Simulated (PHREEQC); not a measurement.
PHREEQC input (ion-association model, wateq4f.dat):

```
SOLUTION 1
  temp 20
  units mol/kgw
  pH 7 charge
  N(5) 0.001
  Cl 0.048
  Mg 0.024
END
```

Output (species under 1e-12 mol/kgw left out):

```
Initial solution 1.

-----------------------------Solution composition------------------------------

	Elements           Molality       Moles

	Cl                4.800e-02   4.800e-02
	Mg                2.400e-02   2.400e-02
	N(5)              1.000e-03   1.000e-03

----------------------------Description of solution----------------------------

                                       pH  =   3.076      Charge balance
                                       pe  =   4.000
                        Activity of water  =   0.999
                 Ionic strength (mol/kgw)  =   7.300e-02
                       Mass of water (kg)  =   1.000e+00
                 Total alkalinity (eq/kg)  =  -1.000e-03
                       Temperature (°C)  =  20.00
                  Electrical balance (eq)  =  -2.992e-17
 Percent error, 100*(Cat-|An|)/(Cat+|An|)  =  -0.00
                               Iterations  =   6
                                  Total H  = 1.110134e+02
                                  Total O  = 5.550922e+01

----------------------------Distribution of species----------------------------

                                               Log       Log       Log    mole V
   Species          Molality    Activity  Molality  Activity     Gamma  cm³/mol

   H+              1.000e-03   8.394e-04    -3.000    -3.076    -0.076      0.00
   OH-             1.027e-11   8.078e-12   -10.988   -11.093    -0.104     (0)
   H2O             5.551e+01   9.987e-01     1.744    -0.001     0.000     18.05
Cl            4.800e-02
   Cl-             4.800e-02   3.785e-02    -1.319    -1.422    -0.103     (0)
Mg            2.400e-02
   Mg+2            2.400e-02   1.065e-02    -1.620    -1.973    -0.353     (0)
   MgOH+           3.548e-11   2.906e-11   -10.450   -10.537    -0.087     (0)
N(5)          1.000e-03
   NO3-            1.000e-03   7.799e-04    -3.000    -3.108    -0.108     (0)

------------------------------Saturation indices-------------------------------

  Phase               SI** log IAP   log K(293 K,   1 atm)

  Brucite         -13.00      4.18   17.18  Mg(OH)2
  H2(g)           -14.15    -17.28   -3.13  H2
  H2O(g)           -1.64     -0.00    1.64  H2O
  O2(g)           -56.61    -59.46   -2.85  O2

**For a gas, SI = log10(fugacity). Fugacity = pressure * phi / 1 atm.
  For ideal gases, phi = 1.
```

This is a speciation only: nothing precipitates in the calculation. Species that the database lacks are ignored. Rows of some solids may be left out of the saturation table. The pe isn't typed and stays at its default of 4, so the indices of metals, sulfur and redox gases mean little.
